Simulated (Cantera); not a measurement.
Input: 1 mol SiC, 1.4 mol CO₂, 340 mol N₂, held at 1350 °C and 100000 Pa.

Method: chemical equilibrium by Gibbs-energy minimisation in Cantera with the NASA 1993 tables (ideal gas, pure condensed phases). Candidate condensed phases: C, Si, SiC, SiO₂, Si₂N₂O, Si₃N₄; 34 gas species. Equilibrium is a limit: real reactors are often held back by kinetics, nucleation or transport.

Base state: N₂ 0.993, CO 0.00673 (mole fractions); condensed: C(graphite) + Si₂N₂O(s).

### Question
What changes in the equilibrium state with this change: temperature from 1350 °C to 1600 °C?

### Answer
```tsv
species	before	after
N₂	0.993	0.993
CO	0.00673	0.00672
SiO	3.38e-6	0.000316
C(graphite), mol	0.101	0
Si₂N₂O(s), mol	0.499	0.394
SiC(s), mol	0	0.103
```
Mutual solubility and eutectic melting of coexisting phases are not modelled.
